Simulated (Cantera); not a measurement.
A closed system holds: 1 mol CCl₄, 0.09 mol HCl, 1.2 mol H₂, equilibrated at 1098 K and 4.30e-5 bar.

Cantera equilibrium calculation (NASA polynomials, part measured and part estimated; ideal gas, pure solids and liquids). Candidate condensed phases: C, C₆H₆, C₇H₈, C₈H₁₈; 91 gas species. The numbers say what is thermodynamically allowed, not how fast it happens.

Base state: HCl 0.720, Cl₂ 0.183, Cl 0.0965 (mole fractions); condensed: C(graphite).

Task: What changes in the equilibrium state with this change: temperature from 1098 K to 1250 K?

Result: 
```json
[
 {"species": "HCl", "before": "0.720", "after": "0.646"},
 {"species": "Cl", "before": "0.0965", "after": "0.293"},
 {"species": "Cl₂", "before": "0.183", "after": "0.0608"},
 {"species": "C(graphite), mol", "before": "1.00", "after": "1.00"}
]
```

Task: What changes in the equilibrium state with this change: CCl₄ replaced by CHF₃?

Result: 
```
species           before    after
----------------  ------  -------
HF                     0    0.912
H₂                 <1e-9   0.0608
HCl                0.720   0.0274
Cl₂                0.183    <1e-9
Cl                0.0965  3.75e-7
C(graphite), mol    1.00     1.00
```
